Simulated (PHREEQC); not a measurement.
Solution (25 °C and 100 atm): 2.3 mol MgSO4, 0.11 mol NaHCO3 and 0.73 mol KBr per kg of water. Closed to the air; pH follows from the charge balance.

Equilibrium calculation in PHREEQC: Pitzer model, pitzer.dat.

Task: Give the saturation index SI = log(IAP/K) of Nahcolite (NaHCO3), Magnesite (MgCO3), Arcanite (K2SO4), Brucite (Mg(OH)2), Thenardite (Na2SO4), Glaserite (NaK3(SO4)2), before anything precipitates. Which could form?

Result: Nahcolite -2.22; Magnesite +2.24; Arcanite -0.61; Brucite -4.38; Thenardite -3.40; Glaserite -1.78. Supersaturated: Magnesite. (pH 6.37.)

In brines, pH and single-ion activities rest on the MacInnes convention. Under pressure, the constants of complexes without a molar volume in the database are unreliable.

A positive SI says that a solid can form, not how fast.
